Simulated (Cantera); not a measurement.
An adiabatic, constant-pressure homogeneous reactor starts with CH4 : C2H6 : O2 : N2 = 1 : 0.28 : 3.27 : 12.3 (molar parts), equivalence ratio 0.91, at 1375 K and 25.0 bar. Integrator tolerance rtol = 1e-08.

Cantera simulation using GRI-Mech 3.0 (53 species, 325 reactions); the numbers are that mechanism's predictions, not measurements. The pressure lies above the range GRI-Mech 3.0 was tuned for (to about 10 atm).

### Question
What does this change do: pressure from 25.0 bar to 3.00 bar?

### Answer
| quantity | before | after |
|---|---|---|
| time of steepest temperature rise | 52.0 µs | 0.176 ms |
| temperature at 0.400 s | 2847 K | 2732 K |
| equilibrium temperature | 2847 K | 2732 K |
| x(CH4) at 0.400 s | <1e-12 (gas-phase equilibrium <1e-12) | <1e-12 (gas-phase equilibrium <1e-12) |
| x(C2H6) at 0.400 s | <1e-12 (gas-phase equilibrium <1e-12) | <1e-12 (gas-phase equilibrium <1e-12) |
| x(O2) at 0.400 s | 0.0198 (gas-phase equilibrium 0.0198) | 0.0243 (gas-phase equilibrium 0.0243) |
| x(CH2CO) at 0.400 s | <1e-12 (gas-phase equilibrium <1e-12) | <1e-12 (gas-phase equilibrium <1e-12) |
| x(NO) at 0.400 s | 0.0115 (gas-phase equilibrium 0.0115) | 0.0107 (gas-phase equilibrium 0.0107) |
| x(H2O2) at 0.400 s | 1.46e-6 (gas-phase equilibrium 1.46e-6) | 4.34e-7 (gas-phase equilibrium 4.34e-7) |
| x(O) at 0.400 s | 0.00185 (gas-phase equilibrium 0.00185) | 0.00373 (gas-phase equilibrium 0.00373) |
